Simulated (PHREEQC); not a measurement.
PHREEQC input (ion-association model, wateq4f.dat):

```
SOLUTION 1
  temp 20
  units mol/kgw
  pH 7 charge
  B 0.0028
  F 0.0112
  Cu(2) 0.0014
  N(5) 0.13
END
```

Output (species under 1e-08 mol/kgw left out):

```
Initial solution 1.

-----------------------------Solution composition------------------------------

	Elements           Molality       Moles

	B                 2.800e-03   2.800e-03
	Cu(2)             1.400e-03   1.400e-03
	F                 1.120e-02   1.120e-02
	N(5)              1.300e-01   1.300e-01

----------------------------Description of solution----------------------------

                                       pH  =   0.980      Charge balance
                                       pe  =   4.000
                        Activity of water  =   0.995
                 Ionic strength (mol/kgw)  =   1.328e-01
                       Mass of water (kg)  =   1.000e+00
                 Total alkalinity (eq/kg)  =  -1.384e-01
                       Temperature (°C)  =  20.00
                  Electrical balance (eq)  =   5.810e-13
 Percent error, 100*(Cat-|An|)/(Cat+|An|)  =   0.00
                               Iterations  =  14
                                  Total H  = 1.111513e+02
                                  Total O  = 5.590065e+01

----------------------------Distribution of species----------------------------

                                               Log       Log       Log    mole V
   Species          Molality    Activity  Molality  Activity     Gamma  cm³/mol

   H+              1.286e-01   1.048e-01    -0.891    -0.980    -0.089      0.00
   H2O             5.551e+01   9.954e-01     1.744    -0.002     0.000     18.05
B             2.800e-03
   H3BO3           1.443e-03   1.488e-03    -2.841    -2.828     0.013     (0)
   BF4-            1.270e-03   9.158e-04    -2.896    -3.038    -0.142     (0)
   BF3OH-          7.306e-05   5.269e-05    -4.136    -4.278    -0.142     (0)
   BF2(OH)2-       1.432e-05   1.033e-05    -4.844    -4.986    -0.142     (0)
   BF(OH)3-        3.133e-08   2.260e-08    -7.504    -7.646    -0.142     (0)
Cu(2)         1.400e-03
   Cu+2            1.400e-03   5.206e-04    -2.854    -3.284    -0.430     (0)
   CuF+            4.741e-07   3.639e-07    -6.324    -6.439    -0.115     (0)
F             1.120e-02
   HF              5.613e-03   5.788e-03    -2.251    -2.237     0.013     (0)
   BF4-            1.270e-03   9.158e-04    -2.896    -3.038    -0.142     (0)
   H2F2            1.012e-04   1.043e-04    -3.995    -3.982     0.013     (0)
   BF3OH-          7.306e-05   5.269e-05    -4.136    -4.278    -0.142     (0)
   F-              5.429e-05   4.025e-05    -4.265    -4.395    -0.130     (0)
   BF2(OH)2-       1.432e-05   1.033e-05    -4.844    -4.986    -0.142     (0)
   HF2-            1.156e-06   8.571e-07    -5.937    -6.067    -0.130     (0)
   CuF+            4.741e-07   3.639e-07    -6.324    -6.439    -0.115     (0)
   BF(OH)3-        3.133e-08   2.260e-08    -7.504    -7.646    -0.142     (0)
N(5)          1.300e-01
   NO3-            1.300e-01   9.511e-02    -0.886    -1.022    -0.136     (0)

------------------------------Saturation indices-------------------------------

  Phase               SI** log IAP   log K(293 K,   1 atm)

  Cu(OH)2         -10.16     -1.33    8.83  Cu(OH)2
  Cu2(OH)3NO3     -14.11     -4.66    9.46  Cu2(OH)3NO3
  CuF2            -11.62    -12.07   -0.45  CuF2
  CuF2:2H2O        -7.57    -12.08   -4.50  CuF2:2H2O
  H2(g)            -9.96    -13.09   -3.13  H2
  H2O(g)           -1.64     -0.00    1.64  H2O
  O2(g)           -65.00    -67.85   -2.85  O2
  Tenorite         -9.14     -1.33    7.81  CuO

**For a gas, SI = log10(fugacity). Fugacity = pressure * phi / 1 atm.
  For ideal gases, phi = 1.
```

No solid was allowed to form. Real BF4- forms and hydrolyses slowly; the run takes it at equilibrium. Rows of some solids may be left out of the saturation table. The pe isn't typed and stays at its default of 4, so the indices of metals, sulfur and redox gases mean little.
